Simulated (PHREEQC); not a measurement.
Part of a PHREEQC output (ion-association model, wateq4f.dat) (species under 1e-09 mol/kgw left out):

```
Initial solution 1.

-----------------------------Solution composition------------------------------

	Elements           Molality       Moles

	Cl                9.400e-04   9.400e-04
	P                 1.300e-01   1.300e-01

----------------------------Description of solution----------------------------

                                       pH  =   1.623      Charge balance
                                       pe  =   4.000
                        Activity of water  =   0.997
                 Ionic strength (mol/kgw)  =   2.733e-02
                       Mass of water (kg)  =   1.000e+00
                 Total alkalinity (eq/kg)  =  -1.309e-01
                       Temperature (°C)  =  50.00
                  Electrical balance (eq)  =  -1.487e-13
 Percent error, 100*(Cat-|An|)/(Cat+|An|)  =  -0.00
                               Iterations  =  11
                                  Total H  = 1.114034e+02
                                  Total O  = 5.602622e+01

----------------------------Distribution of species----------------------------

                                               Log       Log       Log    mole V
   Species          Molality    Activity  Molality  Activity     Gamma  cm³/mol

   H+              2.733e-02   2.385e-02    -1.563    -1.623    -0.059      0.00
   H2O             5.551e+01   9.973e-01     1.744    -0.001     0.000     18.23
Cl            9.400e-04
   Cl-             9.400e-04   7.933e-04    -3.027    -3.101    -0.074     (0)
P             1.300e-01
   H3PO4           1.036e-01   1.043e-01    -0.985    -0.982     0.003     (0)
   H2PO4-          2.639e-02   2.256e-02    -1.579    -1.647    -0.068     (0)
   HPO4-2          1.265e-07   6.682e-08    -6.898    -7.175    -0.277     (0)

------------------------------Saturation indices-------------------------------

  Phase               SI** log IAP   log K(323 K,   1 atm)

  H2(g)           -11.25    -14.49   -3.25  H2
  H2O(g)           -0.91     -0.00    0.91  H2O
  O2(g)           -52.92    -55.95   -3.03  O2

**For a gas, SI = log10(fugacity). Fugacity = pressure * phi / 1 atm.
  For ideal gases, phi = 1.
```

**Question.** What share of the P does its main species hold, and what mean charge does dissolved P carry?

**Answer.** H3PO4 holds 80 % of the P; over all its species the charge per P is -0.20.

No solid was allowed to form. Complexes and solids missing from the database can't appear. H3PO4, which wateq4f.dat lacks, is added to it with the constant of phreeqc.dat. Away from 25 °C the constants follow the database's enthalpies or fits; those with neither stay at their 25 °C values. Rows of some solids may be left out of the saturation table. The pe isn't typed and stays at its default of 4, so the indices of metals, sulfur and redox gases mean little. Solids whose constants lack an enthalpy keep their 25 °C log K in the table.
